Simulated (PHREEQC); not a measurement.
PHREEQC input (ion-association model with all activity coefficients set to 1, phreeqc.dat):

```
SOLUTION_MASTER_SPECIES
  Amm  AmmH+  0  AmmH  17.031  # ammonia with no redox link, constants of NH4+
SOLUTION_SPECIES
  AmmH+ = AmmH+
    -log_k 0
    -gamma 2.5 0
    -dw 1.98e-9
  AmmH+ = Amm + H+
    -log_k -9.252
    -delta_h 12.48 kcal
    -analytic 0.6322 -0.001225 -2835.76
    -dw 2.28e-9
  AmmH+ + SO4-2 = AmmHSO4-
    -log_k 1.11
PHASES
  Amm(g)
    Amm = Amm
    -log_k 1.7966
    -analytic -18.758 3.3670e-4 2.5113e3 4.8619 39.192
    -T_c 405.6
    -P_c 111.3
    -Omega 0.25
EXCHANGE_SPECIES
  AmmH+ + X- = AmmHX
    -log_k 0.6
    -gamma 2.5 0
    -delta_h -2.4
SOLUTION 1
  temp 20
  units mol/kgw
  pH 7 charge
END
SELECTED_OUTPUT 1
  -reset false
  -pH true
  -pe true
  -ionic_strength true
  -water true
  -totals Amm Ba S S(-2) S(6)
  -molalities H+ Ba+2 SO4-2 OH- O2 HSO4- S-2 HS- H2S BaOH+
    BaSO4 AmmH+ Amm AmmHSO4-
  -equilibrium_phases Barite
PRINT
  -reset false
USE solution 1
REACTION 1
  AmmHHSO4 1
  0 0.0417 0.0833 0.125 0.167 0.208 0.25 0.292 0.333 0.375 0.417 0.458 0.5 moles
EQUILIBRIUM_PHASES 1
  Barite 0 0.5
  O2(g) -0.68 10
END
```

Selected output (columns that matter, 13 of 13 rows; NH4HSO4 added (mol) added in front):

```
NH4HSO4 added (mol)	pH	mu	Amm	Ba	S	m_H+	m_Ba+2	m_SO4-2	m_OH-	m_HSO4-	m_AmmHSO4-	Barite
0	7.0825	4.534e-05	0	1.1378e-05	1.1378e-05	8.2699e-08	1.1314e-05	1.1314e-05	8.2777e-08	8.1753e-11	0	0.49999
0.0417	1.7152	0.068354	0.0417	7.3763e-08	0.0417	0.019266	9.6053e-09	0.013327	3.5473e-13	0.022434	0.0059388	0.5
0.0833	1.4866	0.11887	0.0833	7.1355e-08	0.0833	0.032617	7.1978e-09	0.017785	2.0922e-13	0.050683	0.014832	0.5
0.125	1.3477	0.16583	0.125	7.0428e-08	0.125	0.044903	6.2703e-09	0.020416	1.5175e-13	0.080097	0.024487	0.5
0.167	1.2461	0.21149	0.167	6.9913e-08	0.167	0.056736	5.7551e-09	0.022243	1.1993e-13	0.11026	0.034493	0.5
0.208	1.1678	0.25518	0.208	6.9584e-08	0.208	0.067947	5.4263e-09	0.023591	9.9995e-14	0.14005	0.044357	0.5
0.25	1.1014	0.29939	0.25	6.9341e-08	0.25	0.07917	5.1835e-09	0.024696	8.5695e-14	0.17083	0.054474	0.5
0.292	1.0449	0.34323	0.292	6.9155e-08	0.292	0.090174	4.9972e-09	0.025616	7.5129e-14	0.20183	0.064557	0.5
0.333	0.99684	0.38578	0.333	6.9008e-08	0.333	0.10073	4.8506e-09	0.026391	6.7159e-14	0.23227	0.074341	0.5
0.375	0.95321	0.42918	0.375	6.8883e-08	0.375	0.11137	4.7253e-09	0.027091	6.0652e-14	0.26363	0.084284	0.5
0.417	0.91415	0.47244	0.417	6.8775e-08	0.417	0.12186	4.6179e-09	0.02772	5.5354e-14	0.29514	0.094137	0.5
0.458	0.87961	0.51457	0.458	6.8684e-08	0.458	0.13194	4.5261e-09	0.028283	5.1049e-14	0.32606	0.10366	0.5
0.5	0.8473	0.55763	0.5	6.86e-08	0.5	0.14213	4.4422e-09	0.028817	4.7321e-14	0.35787	0.11332	0.5
```
